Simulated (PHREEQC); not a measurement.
PHREEQC input (ion-association model, phreeqc.dat):

```
SOLUTION 1
  temp 20
  units mmol/kgw
  pH 7 charge
  Na 21
  C(4) 1.8
  P 9
  K 27
END
```

Output:

```
Initial solution 1.

-----------------------------Solution composition------------------------------

	Elements           Molality       Moles

	C(4)              1.800e-03   1.800e-03
	K                 2.700e-02   2.700e-02
	Na                2.100e-02   2.100e-02
	P                 9.000e-03   9.000e-03

----------------------------Description of solution----------------------------

                                       pH  =  12.355      Charge balance
                                       pe  =   4.000
    Specific Conductance (µS/cm,  20°C)  = 6308
                        Density (g/cm³)  =   1.00103
                               Volume (L)  =   1.00181
                        Activity of water  =   0.999
                 Ionic strength (mol/kgw)  =   7.169e-02
                       Mass of water (kg)  =   1.000e+00
                 Total alkalinity (eq/kg)  =   3.900e-02
                       Total CO2 (mol/kg)  =   1.800e-03
                       Temperature (°C)  =  20.00
                  Electrical balance (eq)  =  -1.997e-11
 Percent error, 100*(Cat-|An|)/(Cat+|An|)  =  -0.00
                               Iterations  =  11
                                  Total H  = 1.110344e+02
                                  Total O  = 5.556729e+01

----------------------------Distribution of species----------------------------

                                               Log       Log       Log    mole V
   Species          Molality    Activity  Molality  Activity     Gamma  cm³/mol

   OH-             1.967e-02   1.549e-02    -1.706    -1.810    -0.104     -4.04
   H+              5.252e-13   4.412e-13   -12.280   -12.355    -0.076      0.00
   H2O             5.551e+01   9.987e-01     1.744    -0.001     0.000     18.05
C(4)          1.800e-03
   CO3-2           1.587e-03   6.806e-04    -2.800    -3.167    -0.368     -4.83
   NaCO3-          2.046e-04   1.640e-04    -3.689    -3.785    -0.096     -1.00
   HCO3-           8.811e-06   7.131e-06    -5.055    -5.147    -0.092     24.66
   NaHCO3          6.789e-08   6.902e-08    -7.168    -7.161     0.007      1.80
   CO2             7.466e-12   7.590e-12   -11.127   -11.120     0.007     34.19
   (CO2)2          8.776e-25   8.922e-25   -24.057   -24.050     0.007     68.37
H(0)          2.852e-36
   H2              1.426e-36   1.450e-36   -35.846   -35.839     0.007     28.61
K             2.700e-02
   K+              2.695e-02   2.129e-02    -1.569    -1.672    -0.103      9.03
   KHPO4-          4.691e-05   3.796e-05    -4.329    -4.421    -0.092     38.78
Na            2.100e-02
   Na+             2.076e-02   1.672e-02    -1.683    -1.777    -0.094     -1.43
   NaCO3-          2.046e-04   1.640e-04    -3.689    -3.785    -0.096     -1.00
   NaHPO4-         3.686e-05   2.983e-05    -4.433    -4.525    -0.092     38.44
   NaHCO3          6.789e-08   6.902e-08    -7.168    -7.161     0.007      1.80
   NaOH            2.549e-14   2.591e-14   -13.594   -13.586     0.007     (0)
O(0)          8.892e-23
   O2              4.446e-23   4.520e-23   -22.352   -22.345     0.007     29.98
P             9.000e-03
   PO4-3           6.740e-03   8.443e-04    -2.171    -3.074    -0.902    -20.96
   HPO4-2          2.177e-03   9.147e-04    -2.662    -3.039    -0.377      7.70
   KHPO4-          4.691e-05   3.796e-05    -4.329    -4.421    -0.092     38.78
   NaHPO4-         3.686e-05   2.983e-05    -4.433    -4.525    -0.092     38.44
   H2PO4-          8.264e-09   6.688e-09    -8.083    -8.175    -0.092     33.61
   H3PO4           4.022e-19   4.089e-19   -18.396   -18.388     0.007     47.12

------------------------------Saturation indices-------------------------------

  Phase               SI** log IAP   log K(293 K,   1 atm)

  CO2(g)           -9.71    -11.12   -1.41  CO2
  H2(g)           -32.75    -35.84   -3.09  H2
  H2O(g)           -1.63     -0.00    1.63  H2O
  O2(g)           -19.49    -22.34   -2.85  O2

**For a gas, SI = log10(fugacity). Fugacity = pressure * phi / 1 atm.
  For ideal gases, phi = 1.
```

This is a speciation only: nothing precipitates in the calculation. Rows of some solids may be left out of the saturation table. The pe isn't typed and stays at its default of 4, so the indices of metals, sulfur and redox gases mean little.
